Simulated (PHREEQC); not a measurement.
Brine (model solution)

A solution holds 0.47 mol/kgw MgSO4, at 70 °C. Closed to the air; pH follows from the charge balance.

Computed with PHREEQC (Pitzer model, pitzer.dat).

Q: Give the saturation index SI = log(IAP/K) of Kieserite (MgSO4:H2O), Epsomite (MgSO4:7H2O), Hexahydrite (MgSO4:6H2O), before anything precipitates. Which could form?

A: Kieserite -1.84; Epsomite -1.50; Hexahydrite -1.41. All of them are undersaturated.

Constants without temperature data keep their 25 °C values here.

A positive SI says that a solid can form, not how fast.
